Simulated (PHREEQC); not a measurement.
PHREEQC input (ion-association model, phreeqc.dat):

```
SOLUTION 1
  temp 25
  units mol/kgw
  pH 7 charge
  C(4) 0.71
  K 1.8
  S(6) 0.19
END
```

Output (species under 1e-12 mol/kgw left out):

```
Initial solution 1.

-----------------------------Solution composition------------------------------

	Elements           Molality       Moles

	C(4)              7.100e-01   7.100e-01
	K                 1.800e+00   1.800e+00
	S(6)              1.900e-01   1.900e-01

----------------------------Description of solution----------------------------

                                       pH  =  11.634      Charge balance
                                       pe  =   4.000
    Specific Conductance (µS/cm,  25°C)  = 92071
                        Density (g/cm³)  =   1.10079
                               Volume (L)  =   1.02780
                        Activity of water  =   0.956
                 Ionic strength (mol/kgw)  =   2.492e+00
                       Mass of water (kg)  =   1.000e+00
                 Total alkalinity (eq/kg)  =   1.420e+00
                       Total CO2 (mol/kg)  =   7.100e-01
                       Temperature (°C)  =  25.00
                  Electrical balance (eq)  =  -7.082e-11
 Percent error, 100*(Cat-|An|)/(Cat+|An|)  =  -0.00
                               Iterations  =   9
                                  Total H  = 1.110285e+02
                                  Total O  = 5.840426e+01

----------------------------Distribution of species----------------------------

                                               Log       Log       Log    mole V
   Species          Molality    Activity  Molality  Activity     Gamma  cm³/mol

   OH-             8.046e-03   4.164e-03    -2.094    -2.380    -0.286      0.07
   H+              3.222e-12   2.323e-12   -11.492   -11.634    -0.142      0.00
   H2O             5.551e+01   9.557e-01     1.744    -0.020     0.000     18.07
C(4)          7.100e-01
   CO3-2           7.020e-01   9.973e-02    -0.154    -1.001    -0.847      1.75
   HCO3-           8.046e-03   4.940e-03    -2.094    -2.306    -0.212     31.89
   CO2             1.521e-08   2.699e-08    -7.818    -7.569     0.249     34.43
K             1.800e+00
   K+              1.700e+00   9.591e-01     0.230    -0.018    -0.249     10.56
   KSO4-           9.985e-02   6.130e-02    -1.001    -1.213    -0.212     35.57
S(6)          1.900e-01
   KSO4-           9.985e-02   6.130e-02    -1.001    -1.213    -0.212     35.57
   SO4-2           9.015e-02   9.097e-03    -1.045    -2.041    -0.996     20.35
   HSO4-           1.752e-12   2.054e-12   -11.756   -11.687     0.069     41.52

------------------------------Saturation indices-------------------------------

  Phase               SI** log IAP   log K(298 K,   1 atm)

  CO2(g)           -6.10     -7.57   -1.47  CO2
  H2(g)           -31.32    -34.42   -3.10  H2
  H2O(g)           -1.52     -0.02    1.50  H2O
  O2(g)           -20.69    -23.58   -2.89  O2

**For a gas, SI = log10(fugacity). Fugacity = pressure * phi / 1 atm.
  For ideal gases, phi = 1.
```

Precipitation was switched off in this run. Ionic strength above about 0.7 mol/kgw puts this run outside the model's range. Species that the database lacks are ignored. Rows of some solids may be left out of the saturation table. The pe isn't typed and stays at its default of 4, so the indices of metals, sulfur and redox gases mean little.
